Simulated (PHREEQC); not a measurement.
Part of a PHREEQC output (ion-association model, wateq4f.dat) (species under 1e-09 mol/kgw left out):

```
Initial solution 1.

-----------------------------Solution composition------------------------------

	Elements           Molality       Moles

	Br                6.000e-02   6.000e-02
	K                 6.000e-02   6.000e-02
	N(5)              2.200e-02   2.200e-02
	Pb                1.100e-02   1.100e-02

----------------------------Description of solution----------------------------

                                       pH  =   5.155      Charge balance
                                       pe  =   4.000
                        Activity of water  =   0.998
                 Ionic strength (mol/kgw)  =   8.040e-02
                       Mass of water (kg)  =   1.000e+00
                 Total alkalinity (eq/kg)  =   2.329e-13
                       Temperature (°C)  =  20.00
                  Electrical balance (eq)  =   1.404e-10
 Percent error, 100*(Cat-|An|)/(Cat+|An|)  =   0.00
                               Iterations  =   6
                                  Total H  = 1.110125e+02
                                  Total O  = 5.557223e+01

----------------------------Distribution of species----------------------------

                                               Log       Log       Log    mole V
   Species          Molality    Activity  Molality  Activity     Gamma  cm³/mol

   H+              8.380e-06   7.001e-06    -5.077    -5.155    -0.078      0.00
   OH-             1.241e-09   9.673e-10    -8.906    -9.014    -0.108     (0)
   H2O             5.551e+01   9.975e-01     1.744    -0.001     0.000     18.05
Br            6.000e-02
   Br-             5.424e-02   4.313e-02    -1.266    -1.365    -0.100     (0)
   PbBr+           5.571e-03   4.430e-03    -2.254    -2.354    -0.100     (0)
   PbBr2           9.532e-05   9.710e-05    -4.021    -4.013     0.008     (0)
K             6.000e-02
   K+              6.000e-02   4.690e-02    -1.222    -1.329    -0.107     (0)
N(5)          2.200e-02
   NO3-            2.142e-02   1.654e-02    -1.669    -1.781    -0.112     (0)
   PbNO3+          5.832e-04   4.637e-04    -3.234    -3.334    -0.100     (0)
Pb            1.100e-02
   PbBr+           5.571e-03   4.430e-03    -2.254    -2.354    -0.100     (0)
   Pb+2            4.740e-03   1.895e-03    -2.324    -2.722    -0.398     (0)
   PbNO3+          5.832e-04   4.637e-04    -3.234    -3.334    -0.100     (0)
   PbBr2           9.532e-05   9.710e-05    -4.021    -4.013     0.008     (0)
   PbOH+           6.621e-06   5.265e-06    -5.179    -5.279    -0.100     (0)
   Pb2OH+3         1.757e-06   2.234e-07    -5.755    -6.651    -0.896     (0)

------------------------------Saturation indices-------------------------------

  Phase               SI** log IAP   log K(293 K,   1 atm)

  H2(g)           -18.31    -21.44   -3.13  H2
  H2O(g)           -1.64     -0.00    1.64  H2O
  Litharge         -5.34      7.59   12.92  PbO
  Massicot         -5.53      7.59   13.12  PbO
  Minium          -33.91     41.07   74.97  Pb3O4
  O2(g)           -48.29    -51.15   -2.85  O2
  Pb(OH)2          -0.74      7.59    8.32  Pb(OH)2
  Pb2O(OH)2       -11.03     15.17   26.20  PbO:Pb(OH)2
  Pb2O3           -27.56     33.48   61.04  Pb2O3
  PbMetal         -14.99    -10.72    4.26  Pb
  PbO:0.3H2O       -5.39      7.59   12.98  PbO:0.33H2O
  Plattnerite     -24.29     25.89   50.18  PbO2

**For a gas, SI = log10(fugacity). Fugacity = pressure * phi / 1 atm.
  For ideal gases, phi = 1.
```

**Question.** What share of the Pb does its main species hold, and what mean charge does dissolved Pb carry?

**Answer.** PbBr+ holds 51 % of the Pb; over all its species the charge per Pb is 1.42.

No solid was allowed to form. Rows of some solids may be left out of the saturation table. The pe isn't typed and stays at its default of 4, so the indices of metals, sulfur and redox gases mean little.
